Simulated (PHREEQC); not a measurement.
A made-up water analysis in mg/kgw, 20 °C, pH 5.98, pe 9.6:

```json
[
 {"constituent": "Na", "mg/kgw": "0.475"},
 {"constituent": "K", "mg/kgw": "0.00167"},
 {"constituent": "Ca", "mg/kgw": "0.948"},
 {"constituent": "Mg", "mg/kgw": "4.93"},
 {"constituent": "Cl", "mg/kgw": "0.801"},
 {"constituent": "S(6) as SO4", "mg/kgw": "9.14"},
 {"constituent": "Alkalinity as HCO3", "mg/kgw": "15.6"},
 {"constituent": "Pb", "mg/kgw": "1.96"},
 {"constituent": "Ba", "mg/kgw": "0.656"},
 {"constituent": "O(0) (dissolved oxygen)", "mg/kgw": "0.0126"},
 {"constituent": "Cd", "mg/kgw": "0.807"},
 {"constituent": "F", "mg/kgw": "0.00761"}
]
```

Valence states are taken as typed.

All values are PHREEQC results (ion-association model, wateq4f.dat), not measurements.

Each row changes one thing in this solution. This is a speciation only: nothing precipitates in the calculation.

| case | CO2 (mol/kgw) | HCO3- (mol/kgw) | Pb+2 (mol/kgw) | PbOH+ (mol/kgw) | CO3-2 (mol/kgw) | HSO4- (mol/kgw) | SI of Cerrusite (PbCO3) | SI of Barite (BaSO4) |
|---|---|---|---|---|---|---|---|---|
| as made | 0.000617 | 0.000253 | 6.83e-6 | 1.16e-7 | 1.12e-8 | 7.60e-9 | -0.04 | +0.57 |
| Alkalinity from 15.6 to 31.2 mg/kgw | 0.00123 | 0.000506 | 5.55e-6 | 9.32e-8 | 2.25e-8 | 7.56e-9 | +0.17 | +0.56 |
| temperature from 20 to 30 °C at the same typed pH | 0.000545 | 0.000252 | 6.68e-6 | 1.13e-7 | 1.37e-8 | 9.35e-9 | -0.08 | +0.40 |

Some of these states are supersaturated (in Barite, Cerrusite, for instance).
